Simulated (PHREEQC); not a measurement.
PHREEQC input (ion-association model, phreeqc.dat):

```
SOLUTION 1
  temp 25
  units mol/kgw
  pH 7 charge
  S(6) 0.002839
  Cu(2) 0.00037
  Mg 6.9e-05
END
```

Output (species under 1e-08 mol/kgw left out):

```
Initial solution 1.

-----------------------------Solution composition------------------------------

	Elements           Molality       Moles

	Cu(2)             3.700e-04   3.700e-04
	Mg                6.900e-05   6.900e-05
	S(6)              2.839e-03   2.839e-03

----------------------------Description of solution----------------------------

                                       pH  =   2.414      Charge balance
                                       pe  =   4.000
    Specific Conductance (µS/cm,  25°C)  = 1742
                        Density (g/cm³)  =   0.99730
                               Volume (L)  =   1.00301
                        Activity of water  =   1.000
                 Ionic strength (mol/kgw)  =   7.403e-03
                       Mass of water (kg)  =   1.000e+00
                 Total alkalinity (eq/kg)  =  -4.800e-03
                       Temperature (°C)  =  25.00
                  Electrical balance (eq)  =   5.015e-13
 Percent error, 100*(Cat-|An|)/(Cat+|An|)  =   0.00
                               Iterations  =   9
                                  Total H  = 1.110172e+02
                                  Total O  = 5.551757e+01

----------------------------Distribution of species----------------------------

                                               Log       Log       Log    mole V
   Species          Molality    Activity  Molality  Activity     Gamma  cm³/mol

   H+              4.183e-03   3.859e-03    -2.379    -2.414    -0.035      0.00
   H2O             5.551e+01   9.999e-01     1.744    -0.000     0.000     18.07
Cu(2)         3.700e-04
   Cu+2            3.041e-04   2.152e-04    -3.517    -3.667    -0.150    -26.44
   CuSO4           6.591e-05   6.602e-05    -4.181    -4.180     0.001     13.09
Mg            6.900e-05
   Mg+2            5.526e-05   3.908e-05    -4.258    -4.408    -0.150    -21.65
   MgSO4           1.374e-05   1.376e-05    -4.862    -4.861     0.001      5.84
S(6)          2.839e-03
   SO4-2           2.142e-03   1.502e-03    -2.669    -2.823    -0.154     14.72
   HSO4-           6.171e-04   5.637e-04    -3.210    -3.249    -0.039     40.33
   CuSO4           6.591e-05   6.602e-05    -4.181    -4.180     0.001     13.09
   MgSO4           1.374e-05   1.376e-05    -4.862    -4.861     0.001      5.84

------------------------------Saturation indices-------------------------------

  Phase               SI** log IAP   log K(298 K,   1 atm)

  H2(g)           -12.88    -15.98   -3.10  H2
  H2O(g)           -1.50     -0.00    1.50  H2O
  O2(g)           -57.53    -60.43   -2.89  O2

**For a gas, SI = log10(fugacity). Fugacity = pressure * phi / 1 atm.
  For ideal gases, phi = 1.
```

No solid was allowed to form. Rows of some solids may be left out of the saturation table. The pe isn't typed and stays at its default of 4, so the indices of metals, sulfur and redox gases mean little.
